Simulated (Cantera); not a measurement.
Charge: 1 mol Si(CH3)4, a varied amount of H2, equilibrated at 0.670 bar.

Cantera equilibrium calculation (NASA polynomials, part measured and part estimated; ideal gas, pure solids and liquids). Candidate condensed phases: C, C6H6, C7H8, C8H18, Si, SiC; 87 gas species. Rates play no part.

Problem. What condenses at these points (T in °C, n(H2) in mol): (2002, 1200); (2102, 640); (1752, 540); (1802, 1100); (1652, 640); (2152, 750)?

Solution. 
| T (°C) | n(H2) in mol | condensed phases | Si condensed (%) |
|---|---|---|---|
| 2002 | 1200 | SiC | 43.9 |
| 2102 | 640 | SiC | 19.3 |
| 1752 | 540 | C + SiC | 99.1 |
| 1802 | 1100 | C + SiC | 96.8 |
| 1652 | 640 | C + SiC | 99.7 |
| 2152 | 750 | gas only | 0.0 |
